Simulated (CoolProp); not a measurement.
CHF3 (R23) at 293.15 K and 3.31 MPa flows at 2.4 m/s in a round tube of 50 mm bore and 1.5 µm roughness, fully developed (64/Re and Nu = 3.66 if laminar; Colebrook and Gnielinski if turbulent). Each further row changes one setting.

Model: reference Helmholtz-energy equation of state, Penoncello 2003, in CoolProp.

```
case              Reynolds number  Darcy friction factor  pressure drop (Pa/m)  heat-transfer coefficient (W/(m² K))  mass flow (kg/h)
----------------  ---------------  ---------------------  --------------------  ------------------------------------  ----------------
as stated                 1070000                 0.0122                   103                                   768              2480
velocity 4.8 m/s          2130000                 0.0112                   378                                  1420              4960
diameter 100 mm           2130000                 0.0108                  45.4                                   684              9920
```

Viscosity comes from a separate model (Shan 2000). Thermal conductivity comes from a separate model (Shan 2000).
